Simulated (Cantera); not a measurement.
## Thermodynamics of sublimation and decomposition of ceramics, feed SiC + N2

A closed system holds: 1 mol SiC, 3.5 mol N2.

Equilibrium computed with Cantera from the NASA thermochemical tables; the gas is ideal and each condensed phase is pure. Candidate condensed phases: C, Si, SiC, Si3N4; 20 gas species. Kinetics and transport are ignored.

Stable condensed phases:

```
T in °C \ P in Pa
               1      10     100    1000   10000  100000 1000000
   2425        A       A       B       B       C       C       C
   2375        A       A       B       B       C       C       C
   2325        A       B       B       B       C       C       D
   2275        A       B       B       B       C       C       D
   2225        A       B       B       C       C       C       D
   2175        B       B       B       C       C       C       D
   2125        B       B       B       C       C       C       D
   2075        B       B       B       C       C       C       D
   2025        B       B       C       C       C       C       D
   1975        B       B       C       C       C       C       D
   1925        B       B       C       C       C       D       D
```

A: gas only; B: C; C: C + SiC; D: SiC.
